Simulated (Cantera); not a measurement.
Feed: 1 mol Cu, 16 mol NH3, 21 mol CO, held at 1598.15 K and 2900000 Pa.

Method: chemical equilibrium by Gibbs-energy minimisation in Cantera with the NASA 1993 tables (ideal gas, pure condensed phases). Candidate condensed phases: C, C6H6, C7H8, C8H18, Cu, CuO, Cu(OH)2, Cu2O, H2O; 139 gas species. Equilibrium is a limit: real reactors are often held back by kinetics, nucleation or transport.

Base state: H2 0.439, CO 0.393, N2 0.153, CH4 0.00705, H2O 0.00578, CO2 0.00172, HCN 0.000402, NH3 0.000155 (mole fractions); condensed: Cu(l).

Task: What changes in the equilibrium state with this change: NH3 from 16 to 0.12 mol?

Result: 
```tsv
species	before	after
CO	0.393	0.980
H2	0.439	0.00832
CO2	0.00172	0.00822
N2	0.153	0.00284
NH3	0.000155	5.51e-8
CH4	0.00705	3.31e-6
C2H4	1.00e-5	6.14e-9
HCN	0.000402	9.84e-6
Cu(l), mol	1.000	1.000
C(graphite), mol	0	0.177
```

Task: What changes in the equilibrium state with this change: pressure from 2900000 Pa to 35000 Pa?

Result: 
```json
[
 {"species": "H2", "before": "0.439", "after": "0.453"},
 {"species": "CO", "before": "0.393", "after": "0.396"},
 {"species": "N2", "before": "0.153", "after": "0.151"},
 {"species": "CH4", "before": "0.00705", "after": "3.86e-5"},
 {"species": "H2O", "before": "0.00578", "after": "0.000169"},
 {"species": "Cu", "before": "1.33e-6", "after": "0.000111"},
 {"species": "C2H4", "before": "1.00e-5", "after": "2.35e-8"},
 {"species": "NH3", "before": "0.000155", "after": "1.94e-6"},
 {"species": "CO2", "before": "0.00172", "after": "4.94e-5"},
 {"species": "Cu(l), mol", "before": "1.000", "after": "0.994"}
]
```

Task: What changes in the equilibrium state with this change: temperature from 1598.15 K to 1475 K?

Result: 
```
species       before     after
----------  --------  --------
H2             0.439     0.426
CO             0.393     0.389
N2             0.153     0.155
CH4          0.00705    0.0143
H2O          0.00578    0.0106
CO2          0.00172   0.00391
HCN         0.000402  0.000212
NH3         0.000155  0.000213
C2H4         1.00e-5   1.12e-5
Cu(l), mol     1.000     1.000
```
